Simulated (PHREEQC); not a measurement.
0.23 g of hydrous ferric oxide (600 m²/g; 0.2 weak and 0.005 strong sites per Fe, Dzombak-Morel constants, diffuse double layer) in 1 kg of water with 0.005 mol/kgw of an inert sodium salt and 2.6e-06 mol/kgw NaF and 2.8e-06 mol/kgw PbCl2, at 25 °C; the pH is set by adding NaOH or the inert anion's acid. O2 is buffered at 0.21 atm. No CO2 enters from the air. Nothing may precipitate in this run.

Base run: PHREEQC, ion-association model, wateq4f.dat. Each further column changes one thing. The table gives F sorbed (%).

```json
[
 {"pH": "4", "base": "96.1", "no electrostatic term (-no_edl)": "1.1", "background salt from 0.005 to 0.0005 mol/kgw": "98.4", "oxide from 0.23 to 1.2 g/kgw": "(withheld)", "0.0013 mol/kgw SrCl2 added": "94.7"},
 {"pH": "4.38", "base": "94.5", "no electrostatic term (-no_edl)": "1.1", "background salt from 0.005 to 0.0005 mol/kgw": "97.5", "oxide from 0.23 to 1.2 g/kgw": "98.9", "0.0013 mol/kgw SrCl2 added": "(withheld)"},
 {"pH": "5.12", "base": "86.3", "no electrostatic term (-no_edl)": "1.2", "background salt from 0.005 to 0.0005 mol/kgw": "91.8", "oxide from 0.23 to 1.2 g/kgw": "97.0", "0.0013 mol/kgw SrCl2 added": "83.6"},
 {"pH": "5.5", "base": "77.2", "no electrostatic term (-no_edl)": "1.2", "background salt from 0.005 to 0.0005 mol/kgw": "84.2", "oxide from 0.23 to 1.2 g/kgw": "94.6", "0.0013 mol/kgw SrCl2 added": "74.0"},
 {"pH": "5.88", "base": "63.3", "no electrostatic term (-no_edl)": "1.2", "background salt from 0.005 to 0.0005 mol/kgw": "70.8", "oxide from 0.23 to 1.2 g/kgw": "89.9", "0.0013 mol/kgw SrCl2 added": "59.9"},
 {"pH": "6.62", "base": "28.8", "no electrostatic term (-no_edl)": "1.3", "background salt from 0.005 to 0.0005 mol/kgw": "33.0", "oxide from 0.23 to 1.2 g/kgw": "67.6", "0.0013 mol/kgw SrCl2 added": "27.4"},
 {"pH": "7", "base": "15.5", "no electrostatic term (-no_edl)": "1.4", "background salt from 0.005 to 0.0005 mol/kgw": "17.4", "oxide from 0.23 to 1.2 g/kgw": "48.5", "0.0013 mol/kgw SrCl2 added": "(withheld)"},
 {"pH": "7.38", "base": "7.5", "no electrostatic term (-no_edl)": "1.6", "background salt from 0.005 to 0.0005 mol/kgw": "8.3", "oxide from 0.23 to 1.2 g/kgw": "29.4", "0.0013 mol/kgw SrCl2 added": "(withheld)"},
 {"pH": "8.12", "base": "1.6", "no electrostatic term (-no_edl)": "1.6", "background salt from 0.005 to 0.0005 mol/kgw": "1.7", "oxide from 0.23 to 1.2 g/kgw": "7.6", "0.0013 mol/kgw SrCl2 added": "1.9"},
 {"pH": "8.5", "base": "0.7", "no electrostatic term (-no_edl)": "1.4", "background salt from 0.005 to 0.0005 mol/kgw": "0.7", "oxide from 0.23 to 1.2 g/kgw": "3.4", "0.0013 mol/kgw SrCl2 added": "(withheld)"},
 {"pH": "8.88", "base": "0.3", "no electrostatic term (-no_edl)": "1.0", "background salt from 0.005 to 0.0005 mol/kgw": "0.3", "oxide from 0.23 to 1.2 g/kgw": "1.5", "0.0013 mol/kgw SrCl2 added": "0.5"},
 {"pH": "9.62", "base": "0.1", "no electrostatic term (-no_edl)": "0.3", "background salt from 0.005 to 0.0005 mol/kgw": "0.1", "oxide from 0.23 to 1.2 g/kgw": "0.3", "0.0013 mol/kgw SrCl2 added": "0.2"},
 {"pH": "10", "base": "0.0", "no electrostatic term (-no_edl)": "0.1", "background salt from 0.005 to 0.0005 mol/kgw": "0.0", "oxide from 0.23 to 1.2 g/kgw": "0.1", "0.0013 mol/kgw SrCl2 added": "0.1"}
]
```

Question: Fill in the missing entries.

Answer: 
- 4, oxide from 0.23 to 1.2 g/kgw: 99.2
- 4.38, 0.0013 mol/kgw SrCl2 added: 92.8
- 7, 0.0013 mol/kgw SrCl2 added: 15.3
- 7.38, 0.0013 mol/kgw SrCl2 added: 7.9
- 8.5, 0.0013 mol/kgw SrCl2 added: 0.9
